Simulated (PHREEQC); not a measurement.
Part of a PHREEQC output (ion-association model, wateq4f.dat) (species under 1e-09 mol/kgw left out):

```
Initial solution 1.

-----------------------------Solution composition------------------------------

	Elements           Molality       Moles

	C(4)              1.540e-02   1.540e-02
	K                 8.700e-03   8.700e-03
	Na                3.080e-02   3.080e-02
	P                 8.700e-03   8.700e-03

----------------------------Description of solution----------------------------

                                       pH  =   9.927      Charge balance
                                       pe  =   4.000
                        Activity of water  =   0.999
                 Ionic strength (mol/kgw)  =   5.208e-02
                       Mass of water (kg)  =   1.000e+00
                 Total alkalinity (eq/kg)  =   3.080e-02
                       Total CO2 (mol/kg)  =   1.540e-02
                       Temperature (°C)  =  20.00
                  Electrical balance (eq)  =  -1.493e-11
 Percent error, 100*(Cat-|An|)/(Cat+|An|)  =  -0.00
                               Iterations  =  10
                                  Total H  = 1.110300e+02
                                  Total O  = 5.558729e+01

----------------------------Distribution of species----------------------------

                                               Log       Log       Log    mole V
   Species          Molality    Activity  Molality  Activity     Gamma  cm³/mol

   OH-             7.070e-05   5.728e-05    -4.151    -4.242    -0.091     (0)
   H2O             5.551e+01   9.989e-01     1.744    -0.000     0.000     18.05
C(4)          1.540e-02
   HCO3-           8.736e-03   7.229e-03    -2.059    -2.141    -0.082     (0)
   CO3-2           5.483e-03   2.571e-03    -2.261    -2.590    -0.329     (0)
   NaCO3-          1.082e-03   8.957e-04    -2.966    -3.048    -0.082     (0)
   NaHCO3          9.712e-05   9.829e-05    -4.013    -4.007     0.005     (0)
   CO2             2.040e-06   2.064e-06    -5.690    -5.685     0.005     (0)
K             8.700e-03
   K+              8.637e-03   7.009e-03    -2.064    -2.154    -0.091     (0)
   KHPO4-          6.348e-05   5.253e-05    -4.197    -4.280    -0.082     (0)
Na            3.080e-02
   Na+             2.940e-02   2.418e-02    -1.532    -1.617    -0.085     (0)
   NaCO3-          1.082e-03   8.957e-04    -2.966    -3.048    -0.082     (0)
   NaHPO4-         2.190e-04   1.812e-04    -3.660    -3.742    -0.082     (0)
   NaHCO3          9.712e-05   9.829e-05    -4.013    -4.007     0.005     (0)
P             8.700e-03
   HPO4-2          8.333e-03   3.844e-03    -2.079    -2.415    -0.336     (0)
   NaHPO4-         2.190e-04   1.812e-04    -3.660    -3.742    -0.082     (0)
   PO4-3           7.539e-05   1.322e-05    -4.123    -4.879    -0.756     (0)
   KHPO4-          6.348e-05   5.253e-05    -4.197    -4.280    -0.082     (0)
   H2PO4-          9.115e-06   7.543e-06    -5.040    -5.122    -0.082     (0)

------------------------------Saturation indices-------------------------------

  Phase               SI** log IAP   log K(293 K,   1 atm)

  CO2(g)           -4.28     -5.69   -1.41  CO2
  H2(g)           -27.85    -30.98   -3.13  H2
  H2O(g)           -1.64     -0.00    1.64  H2O
  Nahcolite        -3.16     -3.76   -0.59  NaHCO3
  Natron           -4.32     -5.83   -1.51  Na2CO3:10H2O
  O2(g)           -29.21    -32.06   -2.85  O2
  Thermonatrite    -5.98     -5.82    0.16  Na2CO3:H2O
  Trona            -9.01     -9.58   -0.57  NaHCO3:Na2CO3:2H2O

**For a gas, SI = log10(fugacity). Fugacity = pressure * phi / 1 atm.
  For ideal gases, phi = 1.
```

**Question.** What share of the P does its main species hold, and what mean charge does dissolved P carry?

**Answer.** HPO4-2 holds 96 % of the P; over all its species the charge per P is -1.98.

Precipitation was switched off in this run. H3PO4, which wateq4f.dat lacks, is added to it with the constant of phreeqc.dat. Rows of some solids may be left out of the saturation table. The pe isn't typed and stays at its default of 4, so the indices of metals, sulfur and redox gases mean little.
